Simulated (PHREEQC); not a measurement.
Synthetic water in mg/kgw, 25 °C, pH 7.56, pe 8.4:

| constituent | mg/kgw |
|---|---|
| Na | 20.9 |
| K | 0.0399 |
| Ca | 11.5 |
| Mg | 8.04 |
| Cl | 43.4 |
| S(6) as SO4 | 18.7 |
| Alkalinity as HCO3 | 33.4 |
| Zn | 0.249 |
| N(5) as NO3 | 0.37 |
| Ba | 2.75 |

Na is adjusted to close the charge balance.
Valence states are taken as typed.

All values are PHREEQC results (ion-association model, phreeqc.dat), not measurements.

No solid was allowed to form.

### Question
Order these Ba species by the share of Ba that they hold, largest first: BaSO4, Ba+2, BaHCO3+.

### Answer
Ba+2 (94 %), BaSO4 (5.3 %), BaHCO3+ (0.39 %)

The pH is 7.56 and the ionic strength 0.00293 mol/kgw. Saturation is exceeded, for instance for Barite; the values hold only as long as no solid forms. Species that the database lacks are ignored. The database's zinc carbonate complexes are estimates, stronger than later reviews accept.
